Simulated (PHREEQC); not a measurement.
PHREEQC input (ion-association model, phreeqc.dat):

```
SOLUTION 1
  temp 25
  units mmol/kgw
  pH 7 charge
END
USE solution 1
INCREMENTAL_REACTIONS true
KINETICS 1
  Pyrite
    -m0 0.01
    -parms 0.6 0.67 0.5 -0.11
  -steps 100 58 93 147 233 369 580 930 1470 2330 3690 5800 9300 14700 23300 36900
  -cvode true
EQUILIBRIUM_PHASES 1
  Fe(OH)3(a) 0 0
  O2(g) -0.68 10
SELECTED_OUTPUT 1
  -reset false
  -pH true
  -pe true
  -ionic_strength true
  -water true
  -kinetic_reactants Pyrite
  -totals Fe S Fe(2) Fe(3) S(-2) S(6)
  -molalities H+ Fe+2 SO4-2 OH- O2 HSO4- S-2 HS- H2S FeOH+
    Fe(OH)3- FeSO4 FeHSO4+ Fe(HS)2 Fe(HS)3- Fe+3 FeOH+2 Fe(OH)2+ Fe(OH)3 Fe(OH)4-
    Fe(OH)2 Fe2(OH)2+4 Fe3(OH)4+5 FeSO4+ FeHSO4+2 Fe(SO4)2-
  -equilibrium_phases Fe(OH)3(a)
  -saturation_indices Pyrite
PRINT
  -reset false
END
```

Selected output (columns that matter, 15 of 16 rows; time (s) added in front):

```
time (s)	pH	mu	Fe	S	m_H+	m_SO4-2	m_OH-	m_Fe(OH)2+	Fe(OH)3(a)	si_Pyrite	k_Pyrite	dk_Pyrite
100	6.9785	1.1114e-07	2.4601e-09	4.9201e-09	1.0512e-07	4.9201e-09	9.6365e-08	1.1e-09	0	-251.45	0.01	-2.4601e-09
158	6.9676	1.1731e-07	3.8836e-09	7.7671e-09	1.0778e-07	7.767e-09	9.3987e-08	1.7607e-09	0	-250.81	0.01	-1.4235e-09
251	6.9505	1.273e-07	6.1554e-09	1.2311e-08	1.1213e-07	1.2311e-08	9.0339e-08	2.8517e-09	0	-250.15	0.01	-2.2719e-09
398	6.9238	1.4333e-07	9.7208e-09	1.9442e-08	1.1923e-07	1.9441e-08	8.4966e-08	4.6531e-09	0	-249.46	0.01	-3.5654e-09
631	6.8831	1.6929e-07	1.5312e-08	3.0624e-08	1.3096e-07	3.0623e-08	7.736e-08	7.6909e-09	0	-248.73	0.01	-5.591e-09
1000	6.8225	2.1155e-07	2.403e-08	4.8061e-08	1.5056e-07	4.806e-08	6.7297e-08	1.2911e-08	0	-247.93	0.01	-8.7186e-09
1580	6.7373	2.8007e-07	3.7445e-08	7.4889e-08	1.8321e-07	7.4888e-08	5.5314e-08	2.1933e-08	0	-247.06	0.01	-1.3414e-08
3980	6.4749	5.7181e-07	7.733e-08	1.8049e-07	3.3537e-07	1.8048e-07	3.0234e-08	5.5786e-08	1.2915e-08	-245.1	0.0099999	-3.1892e-08
6310	6.3067	8.5463e-07	1.0378e-07	2.7799e-07	4.941e-07	2.7797e-07	2.0529e-08	8.2189e-08	3.5213e-08	-244.06	0.0099999	-4.8749e-08
10000	6.1303	1.2919e-06	1.4511e-07	4.2598e-07	7.4171e-07	4.2595e-07	1.3683e-08	1.2338e-07	6.7881e-08	-242.98	0.0099998	-7.3997e-08
15800	5.9519	1.9556e-06	2.0821e-07	6.4868e-07	1.119e-06	6.4861e-07	9.0749e-09	1.8614e-07	1.1613e-07	-241.9	0.0099997	-1.1135e-07
25100	5.7702	2.9784e-06	3.0583e-07	9.9044e-07	1.7009e-06	9.9028e-07	5.9749e-09	2.8293e-07	1.8939e-07	-240.81	0.0099995	-1.7088e-07
39800	5.5892	4.528e-06	4.5425e-07	1.5071e-06	2.5817e-06	1.5068e-06	3.9401e-09	4.2944e-07	2.9932e-07	-239.72	0.0099992	-2.5835e-07
63100	5.4085	6.8799e-06	6.8054e-07	2.2904e-06	3.9157e-06	2.2896e-06	2.6007e-09	6.5135e-07	4.6467e-07	-238.64	0.0099989	-3.9164e-07
100000	5.2285	1.0446e-05	1.0258e-06	3.4767e-06	5.9309e-06	3.4747e-06	1.7195e-09	9.8657e-07	7.1252e-07	-237.56	0.0099983	-5.9313e-07
```

Complexes and solids missing from the database can't appear.
